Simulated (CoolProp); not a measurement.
The fluid at 405.56 K and 0.284 MPa (stagnation) flows isentropically through a choked orifice. The same conditions are run with several fluids, on thermodynamics alone (safety and materials aside).

Computed with CoolProp (reference Helmholtz-energy equation of state of each fluid (isohexane: Lemmon 2006; normal hydrogen: Leachman 2009; isobutene: Lemmon 2005; hydrogen chloride: Thol 2018; acetone: Lemmon 2006)).

```tsv
fluid	throat to inlet pressure ratio	mass flux (kg/(m² s))	throat temperature (K)
isohexane	0.604	903	395.3
normal hydrogen	0.528	150	337.9
isobutene	0.591	729	389.2
hydrogen chloride	0.529	641	338.0
acetone	0.589	756	385.0
```
